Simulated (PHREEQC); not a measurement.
PHREEQC input (ion-association model, wateq4f.dat):

```
SOLUTION 1
  temp 25
  units mol/kgw
  pH 7 charge
  F 0.0074
  Ag 0.0074
  Cl 0.75
  Na 0.75
END
```

Output (species under 1e-12 mol/kgw left out):

```
Initial solution 1.

-----------------------------Solution composition------------------------------

	Elements           Molality       Moles

	Ag                7.400e-03   7.400e-03
	Cl                7.500e-01   7.500e-01
	F                 7.400e-03   7.400e-03
	Na                7.500e-01   7.500e-01

----------------------------Description of solution----------------------------

                                       pH  =   7.294      Charge balance
                                       pe  =   4.000
                        Activity of water  =   0.975
                 Ionic strength (mol/kgw)  =   7.640e-01
                       Mass of water (kg)  =   1.000e+00
                 Total alkalinity (eq/kg)  =  -1.794e-16
                       Temperature (°C)  =  25.00
                  Electrical balance (eq)  =   5.184e-17
 Percent error, 100*(Cat-|An|)/(Cat+|An|)  =   0.00
                               Iterations  =   9
                                  Total H  = 1.110124e+02
                                  Total O  = 5.550622e+01

----------------------------Distribution of species----------------------------

                                               Log       Log       Log    mole V
   Species          Molality    Activity  Molality  Activity     Gamma  cm³/mol

   OH-             3.205e-07   1.921e-07    -6.494    -6.716    -0.222     (0)
   H+              6.764e-08   5.079e-08    -7.170    -7.294    -0.124      0.00
   H2O             5.551e+01   9.747e-01     1.744    -0.011     0.000     18.07
Ag            7.400e-03
   AgCl4-3         4.481e-03   3.652e-04    -2.349    -3.438    -1.089     (0)
   AgCl3-2         1.504e-03   4.934e-04    -2.823    -3.307    -0.484     (0)
   AgCl2-          1.396e-03   1.057e-03    -2.855    -2.976    -0.121     (0)
   AgCl            1.987e-05   2.369e-05    -4.702    -4.625     0.076     (0)
   Ag+             3.769e-08   2.853e-08    -7.424    -7.545    -0.121     (0)
   AgF             2.108e-10   2.513e-10    -9.676    -9.600     0.076     (0)
Cl            7.500e-01
   Cl-             7.248e-01   4.460e-01    -0.140    -0.351    -0.211     (0)
   AgCl4-3         4.481e-03   3.652e-04    -2.349    -3.438    -1.089     (0)
   AgCl3-2         1.504e-03   4.934e-04    -2.823    -3.307    -0.484     (0)
   AgCl2-          1.396e-03   1.057e-03    -2.855    -2.976    -0.121     (0)
   AgCl            1.987e-05   2.369e-05    -4.702    -4.625     0.076     (0)
F             7.400e-03
   F-              6.416e-03   3.845e-03    -2.193    -2.415    -0.222     (0)
   NaF             9.836e-04   1.173e-03    -3.007    -2.931     0.076     (0)
   HF              2.457e-07   2.929e-07    -6.610    -6.533     0.076     (0)
   HF2-            7.211e-09   4.322e-09    -8.142    -8.364    -0.222     (0)
   AgF             2.108e-10   2.513e-10    -9.676    -9.600     0.076     (0)
Na            7.500e-01
   Na+             7.490e-01   5.300e-01    -0.126    -0.276    -0.150     (0)
   NaF             9.836e-04   1.173e-03    -3.007    -2.931     0.076     (0)

------------------------------Saturation indices-------------------------------

  Phase               SI** log IAP   log K(298 K,   1 atm)

  Ag2O            -13.09     -0.51   12.58  Ag2O
  AgF:4H2O        -10.55    -10.00    0.55  AgF:4H2O
  AgMetal           1.97    -11.54  -13.51  Ag
  Cerargyrite       1.85     -7.90   -9.75  AgCl
  H2(g)           -22.59    -25.74   -3.15  H2
  H2O(g)           -1.52     -0.01    1.51  H2O
  Halite           -2.21     -0.63    1.58  NaCl
  O2(g)           -38.03    -40.93   -2.89  O2

**For a gas, SI = log10(fugacity). Fugacity = pressure * phi / 1 atm.
  For ideal gases, phi = 1.
```

This is a speciation only: nothing precipitates in the calculation. The solution is supersaturated, for example in Cerargyrite, so a real one may precipitate; this is no full list. The ionic strength is past about 0.7 mol/kgw, beyond the range of this activity model, so the values are rough. Rows of some solids may be left out of the saturation table. The pe isn't typed and stays at its default of 4, so the indices of metals, sulfur and redox gases mean little.
